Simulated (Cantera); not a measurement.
A closed system holds: 1 mol acetone, 0.017 mol O2, at 1925 K and 0.0100 bar.

Method: chemical equilibrium by Gibbs-energy minimisation in Cantera with the NASA 1993 tables (ideal gas, pure condensed phases). The feed counts by its element totals alone. The numbers say what is thermodynamically allowed, not how fast it happens.

```csv
species,before,after
H2,0.736,0.973
CO,0.255,0.0166
H,0.00820,0.00943
C2H2 (acetylene),0.000337,0.000446
"C(graphite), mol",1.96,1.96
```
Gas species are given as mole fractions.

Task: Name the change that produced these shifts.
A) acetone replaced by CH3OH
B) pressure from 0.0100 bar to 0.000330 bar
C) acetone replaced by C2H4
D) pressure from 0.0100 bar to 0.170 bar

Result: C, acetone replaced by C2H4
